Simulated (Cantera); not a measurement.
What does this Cantera script print?

```python
import numpy as np
import cantera as ct

gas_names = """
    C CF CF2 CF3 CF4 CH CHF3 CH2 CH2F2 CH3 CH3F CH4 C2 C2F2 C2F4 C2H C2HF C2H2,acetylene C2H2,vinylidene
    C2H3,vinyl C2H4 C2H5 C2H6 C3 C3H3,propargyl C3H4,allene C3H4,propyne C3H4,cyclo- C3H5,allyl
    C3H6,propylene C3H6,cyclo- C3H7,n-propyl C3H7,i-propyl C3H8 C4 C4H2 C4H4,1,3-cyclo- C4H6,butadiene
    C4H6,2-butyne C4H6,cyclo- C4H8,1-butene C4H8,cis2-buten C4H8,tr2-butene C4H8,isobutene C4H8,cyclo-
    C4H9,n-butyl C4H9,i-butyl C4H9,s-butyl C4H9,t-butyl C4H10,isobutane C4H10,n-butane C5 C5H6,1,3cyclo-
    C5H8,cyclo- C5H10,1-pentene C5H10,cyclo- C5H11,pentyl C5H11,t-pentyl C5H12,n-pentane C5H12,i-pentane
    CH3C(CH3)2CH3 C6H2 C6H5,phenyl C6H6 C6H10,cyclo- C6H12,1-hexene C6H12,cyclo- C6H13,n-hexyl
    C7H7,benzyl C7H8 C7H14,1-heptene C7H15,n-heptyl C7H16,n-heptane C8H8,styrene C8H10,ethylbenz
    C8H16,1-octene C8H17,n-octyl C8H18,isooctane C8H18,n-octane C9H19,n-nonyl C10H8,naphthale
    C10H21,n-decyl C12H9,o-bipheny C12H10,bipheny F F2 H HF H2 H2F2 H3F3 H4F4 H5F5 H6F6 H7F7
""".split()
cond_names = """
    C(gr) C6H6(L) C7H8(L) C8H18(L),n-octa
""".split()


def load(file, names, dense=False):
    # The tables refer to 1 bar. Condensed volumes are neglected.
    table = {s.name: s for s in ct.Species.list_from_file(file)}
    out = []
    for n in names:
        d = dict(table[n].input_data)
        d["thermo"] = dict(d["thermo"], **{"reference-pressure": 1e5})
        if dense:
            d["equation-of-state"] = {"model": "constant-volume", "density": "1e6 g/cm^3"}
        out.append(ct.Species.from_dict(d))
    return out


gas = ct.Solution(thermo="ideal-gas", species=load("nasa_gas.yaml", gas_names))
cond = {s.name: ct.Solution(thermo="fixed-stoichiometry", species=[s], name=s.name)
        for s in load("nasa_condensed.yaml", cond_names, dense=True)}
atoms = {
    'c-C4F8': {'C': 4, 'F': 8},
    'H2': {'H': 2},
}
top_T = {'C(gr)': 4500}  # K; cautious upper limits of use, not melting points


def equilibrate(T, P, feed):
    n = {}
    for name, mol in feed.items():
        for a, k in atoms[name].items():
            n[a] = n.get(a, 0.0) + k * mol
    gas.TPX = T, P, n
    mass = sum(n.values()) * gas.mean_molecular_weight
    gas.equilibrate("TP")
    valid = [c for c in cond.values() if c.min_temp <= T <= top_T.get(c.name, c.max_temp)]
    mix = ct.Mixture([(gas, mass / gas.mean_molecular_weight)] + [(c, 0.0) for c in valid])
    mix.T, mix.P = T, P
    mix.equilibrate("TP", solver="vcs", rtol=1e-11, max_steps=5000)
    return mix


results = []
feed = {'c-C4F8': 1, 'H2': 2.1}  # mol
T = 1425  # K
for P in [1, 5.2, 27, 140, 720, 3700, 19000, 100000]:
    mix = equilibrate(T, P, feed)
    results.append((T, P, feed, dict(zip(mix.species_names, mix.species_moles))))

top = {s: max(r[3][s] / sum(r[3][g] for g in gas_names) for r in results) for s in gas_names}
cols = sorted((s for s in top if top[s] > 1e-06), key=lambda s: -top[s])[:5]
seen = [c for c in cond_names if any(r[3].get(c, 0) > 1e-12 for r in results)]
print("log10 of partial pressures in bar; condensed amounts in mol")
print(f"{'P/Pa':>10s}" + "".join(f"{s[:9]:>10s}" for s in cols + seen))
for T, P, feed, n in results:
    ng = sum(n[g] for g in gas_names)
    print(f"{P:10.4g}" + "".join(f"{np.log10(max(n[s] / ng * P / 1e5, 1e-99)):10.3f}" for s in cols)
          + "".join(f"{n.get(c, 0):10.4g}" for c in seen))
```

Output:

```
log10 of partial pressures in bar; condensed amounts in mol
      P/Pa        HF       CF4         F       CF2       CF3     C(gr)
         1    -5.090    -5.738    -7.720    -7.751    -9.223     3.048
       5.2    -4.373    -5.020    -7.540    -7.392    -8.684     3.049
        27    -3.657    -4.303    -7.361    -7.033    -8.147     3.049
       140    -2.942    -3.588    -7.182    -6.676    -7.611      3.05
       720    -2.231    -2.877    -7.004    -6.320    -7.077      3.05
      3700    -1.520    -2.166    -6.827    -5.965    -6.544      3.05
   1.9e+04    -0.810    -1.455    -6.649    -5.609    -6.011      3.05
     1e+05    -0.089    -0.734    -6.469    -5.249    -5.470      3.05
```

Method: chemical equilibrium by Gibbs-energy minimisation in Cantera with the NASA 1993 tables (ideal gas, pure condensed phases). The feed counts by its element totals alone. Gases not in the tables: C2F6 and larger saturated fluorocarbons.
